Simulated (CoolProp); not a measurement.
The fluid at 298.15 K and 1.82 MPa flows at 1.1 m/s in a round tube of 20 mm bore and 45 µm roughness, fully developed (64/Re and Nu = 3.66 if laminar; Colebrook and Gnielinski if turbulent). The same conditions are run with several fluids, on thermodynamics alone (safety and materials aside).

Model: reference Helmholtz-energy equation of state of each fluid (methanol: de Reuck 1993; R407C: Lemmon 2003; R124: de Vries 1995; R134a: Tillner-Roth 1994; n-dodecane: Lemmon 2004), in CoolProp. Blends and air are pseudo-pure fits.

| fluid | Reynolds number | Darcy friction factor | pressure drop (Pa/m) | heat-transfer coefficient (W/(m² K)) | mass flow (kg/h) |
|---|---|---|---|---|---|
| methanol | 31500 | 0.0284 | 677 | 2520 | 980 |
| R407C | 164000 | 0.0252 | 870 | 3540 | 1420 |
| R124 | 117000 | 0.0255 | 1050 | 2530 | 1700 |
| R134a | 134000 | 0.0254 | 931 | 3110 | 1510 |
| n-dodecane | 11800 | 0.0330 | 747 | 1020 | 929 |

Transport values come from each fluid's own correlations; those of R124, R134a are estimates that may be off by 10 % or more.
